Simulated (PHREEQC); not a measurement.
PHREEQC input (ion-association model, wateq4f.dat):

```
SOLUTION 1
  temp 25
  units mmol/kgw
  pH 7 charge
  S(6) 42.948
  Zn 42
  Mg 0.91
  Na 0.076
END
```

Output (species under 1e-08 mol/kgw left out):

```
Initial solution 1.

-----------------------------Solution composition------------------------------

	Elements           Molality       Moles

	Mg                9.100e-04   9.100e-04
	Na                7.600e-05   7.600e-05
	S(6)              4.295e-02   4.295e-02
	Zn                4.200e-02   4.200e-02

----------------------------Description of solution----------------------------

                                       pH  =   5.612      Charge balance
                                       pe  =   4.000
                        Activity of water  =   0.999
                 Ionic strength (mol/kgw)  =   9.275e-02
                       Mass of water (kg)  =   1.000e+00
                 Total alkalinity (eq/kg)  =  -1.010e-18
                       Temperature (°C)  =  25.00
                  Electrical balance (eq)  =  -1.322e-15
 Percent error, 100*(Cat-|An|)/(Cat+|An|)  =  -0.00
                               Iterations  =  13
                                  Total H  = 1.110124e+02
                                  Total O  = 5.567801e+01

----------------------------Distribution of species----------------------------

                                               Log       Log       Log    mole V
   Species          Molality    Activity  Molality  Activity     Gamma  cm³/mol

   H+              2.952e-06   2.446e-06    -5.530    -5.612    -0.082      0.00
   H2O             5.551e+01   9.989e-01     1.744    -0.000     0.000     18.07
Mg            9.100e-04
   Mg+2            5.226e-04   2.167e-04    -3.282    -3.664    -0.382     (0)
   MgSO4           3.874e-04   3.957e-04    -3.412    -3.403     0.009     (0)
Na            7.600e-05
   Na+             7.316e-05   5.759e-05    -4.136    -4.240    -0.104     (0)
   NaSO4-          2.835e-06   2.248e-06    -5.547    -5.648    -0.101     (0)
S(6)          4.295e-02
   SO4-2           2.039e-02   7.788e-03    -1.691    -2.109    -0.418     (0)
   ZnSO4           1.655e-02   1.690e-02    -1.781    -1.772     0.009     (0)
   Zn(SO4)2-2      2.812e-03   1.070e-03    -2.551    -2.971    -0.420     (0)
   MgSO4           3.874e-04   3.957e-04    -3.412    -3.403     0.009     (0)
   NaSO4-          2.835e-06   2.248e-06    -5.547    -5.648    -0.101     (0)
   HSO4-           2.370e-06   1.852e-06    -5.625    -5.732    -0.107     (0)
Zn            4.200e-02
   Zn+2            2.264e-02   9.258e-03    -1.645    -2.033    -0.388     (0)
   ZnSO4           1.655e-02   1.690e-02    -1.781    -1.772     0.009     (0)
   Zn(SO4)2-2      2.812e-03   1.070e-03    -2.551    -2.971    -0.420     (0)
   ZnOH+           5.279e-06   4.146e-06    -5.277    -5.382    -0.105     (0)
   Zn(OH)2         1.903e-08   1.944e-08    -7.721    -7.711     0.009     (0)

------------------------------Saturation indices-------------------------------

  Phase               SI** log IAP   log K(298 K,   1 atm)

  Bianchite        -2.38     -4.14   -1.76  ZnSO4:6H2O
  Brucite          -9.28      7.56   16.84  Mg(OH)2
  Epsomite         -3.64     -5.78   -2.14  MgSO4:7H2O
  Goslarite        -2.19     -4.15   -1.96  ZnSO4:7H2O
  H2(g)           -19.22    -22.37   -3.15  H2
  H2O(g)           -1.51     -0.00    1.51  H2O
  Mirabilite       -9.48    -10.59   -1.11  Na2SO4:10H2O
  O2(g)           -44.74    -47.63   -2.89  O2
  Thenardite      -10.41    -10.59   -0.18  Na2SO4
  Zincite(c)       -1.95      9.19   11.14  ZnO
  Zincosite        -7.15     -4.14    3.01  ZnSO4
  Zn(OH)2-a        -3.26      9.19   12.45  Zn(OH)2
  Zn(OH)2-b        -2.56      9.19   11.75  Zn(OH)2
  Zn(OH)2-c        -3.01      9.19   12.20  Zn(OH)2
  Zn(OH)2-e        -2.31      9.19   11.50  Zn(OH)2
  Zn(OH)2-g        -2.52      9.19   11.71  Zn(OH)2
  Zn2(OH)2SO4      -2.45      5.05    7.50  Zn2(OH)2SO4
  Zn3O(SO4)2      -18.11      0.91   19.02  ZnO:2ZnSO4
  Zn4(OH)6SO4      -4.98     23.42   28.40  Zn4(OH)6SO4
  ZnMetal         -35.79    -10.03   25.76  Zn
  ZnO(a)           -2.12      9.19   11.31  ZnO
  ZnSO4:H2O        -3.57     -4.14   -0.57  ZnSO4:H2O

**For a gas, SI = log10(fugacity). Fugacity = pressure * phi / 1 atm.
  For ideal gases, phi = 1.
```

This is a speciation only: nothing precipitates in the calculation. Rows of some solids may be left out of the saturation table. The pe isn't typed and stays at its default of 4, so the indices of metals, sulfur and redox gases mean little.
